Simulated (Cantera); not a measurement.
An isothermal, constant-pressure homogeneous reactor starts with C₂H₆ : O₂ : N₂ = 0.019 : 0.004 : 1 (molar parts), at 1598 K and 510000 Pa.

Model: GRI-Mech 3.0 (53 species, 325 reactions), integrated in Cantera. GRI-Mech 3.0 stops at C3 and has no aromatics, soot or wall deposition, so with more carbon than oxygen in the feed, carbon stays in small species such as C2H2 where larger ones or solid carbon would form.

Question: Predict: x(C₂H₆) at 1.00 s; x(C₂H₂) at 1.00 s; x(H₂O) at 1.00 s.

Answer: 
* **x(C₂H₆) at 1.00 s**: 3.64e-7 (gas-phase equilibrium 3.84e-8)
* **x(C₂H₂) at 1.00 s**: 0.0141 (gas-phase equilibrium 0.00206)
* **x(H₂O) at 1.00 s**: 0.00214 (gas-phase equilibrium 2.90e-8)
